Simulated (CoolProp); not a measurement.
The fluid at 357.35 K and 0.882 MPa flows at 8.4 m/s in a round tube of 4.6 mm bore and 0.25 µm roughness, fully developed (64/Re and Nu = 3.66 if laminar; Colebrook and Gnielinski if turbulent). The same conditions are run with several fluids, on thermodynamics alone (safety and materials aside).

Values from CoolProp's reference Helmholtz-energy equation of state of each fluid (C2F6 (R116): Lemmon 2006; R410A: Lemmon 2003; R1234yf: Lemmon 2022; ethane: Bücker 2006; R143a: Lemmon and Jacobsen 2000). Blends and air are pseudo-pure fits.

```
fluid        Reynolds number  Darcy friction factor  pressure drop (Pa/m)  heat-transfer coefficient (W/(m² K))  mass flow (kg/h)
-----------  ---------------  ---------------------  --------------------  ------------------------------------  ----------------
C2F6 (R116)            96700                 0.0184                  6080                                   804              21.6
R410A                  56300                 0.0206                  3620                                   510              11.5
R1234yf                98200                 0.0183                  5350                                     …                 …
ethane                     …                 0.0233                     …                                   506              4.66
R143a                      …                 0.0192                  4010                                     …              13.6
```

### Question
Complete the blanks.

### Answer

- R1234yf, heat-transfer coefficient (W/(m² K)): 835
- R1234yf, mass flow (kg/h): 19.1
- ethane, Reynolds number: 31900
- ethane, pressure drop (Pa/m): 1660
- R143a, Reynolds number: 77300
- R143a, heat-transfer coefficient (W/(m² K)): 693

Transport values come from each fluid's own correlations; those of C2F6 (R116), R1234yf, R143a are estimates that may be off by 10 % or more.
